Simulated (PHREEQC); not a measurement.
Solution (25 °C): 0.017 mol FeSO4, 0.0058 mol CaSO4 and 0.051 mol H3AsO3 per kg of water. Closed to the air; pH follows from the charge balance.

Equilibrium calculation in PHREEQC: ion-association model, wateq4f.dat.

Task: The ionic strength comes out as 0.0592 mol/kgw. What activity coefficients do SO4-2, Fe+2, HSO4-, H2AsO3-, H+ get?

Result: SO4-2 0.44, Fe+2 0.46, HSO4- 0.81, H2AsO3- 0.81, H+ 0.85.

Precipitation was switched off in this run.
